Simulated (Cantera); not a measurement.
Input: 1 mol SiCl₄, 0.008 mol C₂H₂, 14 mol H₂.

Cantera equilibrium calculation (NASA polynomials, part measured and part estimated; ideal gas, pure solids and liquids). Candidate condensed phases: C, C₆H₆, C₇H₈, C₈H₁₈, Si, SiC; 109 gas species. Mutual solubility and eutectic melting of coexisting phases are not modelled. The tables' values for SiCl₃ are old estimates. Equilibrium is a limit: real reactors are often held back by kinetics, nucleation or transport.

Problem. What condenses at these points (T in °C, P in Pa): (1527, 100000); (1727, 100000); (1727, 100000); (2127, 32000); (1877, 100000); (2127, 1000); (1527, 1000)?

Solution. 
```json
[
 {"T (°C)": "1527", "P in Pa": "100000", "condensed phases": "SiC", "Si condensed (%)": "1.6"},
 {"T (°C)": "1727", "P in Pa": "100000", "condensed phases": "Si + SiC", "Si condensed (%)": "9.4"},
 {"T (°C)": "1727", "P in Pa": "100000", "condensed phases": "Si + SiC", "Si condensed (%)": "9.4"},
 {"T (°C)": "2127", "P in Pa": "32000", "condensed phases": "Si", "Si condensed (%)": "3.4"},
 {"T (°C)": "1877", "P in Pa": "100000", "condensed phases": "Si + SiC", "Si condensed (%)": "14.0"},
 {"T (°C)": "2127", "P in Pa": "1000", "condensed phases": "gas only", "Si condensed (%)": "0.0"},
 {"T (°C)": "1527", "P in Pa": "1000", "condensed phases": "SiC", "Si condensed (%)": "1.6"}
]
```
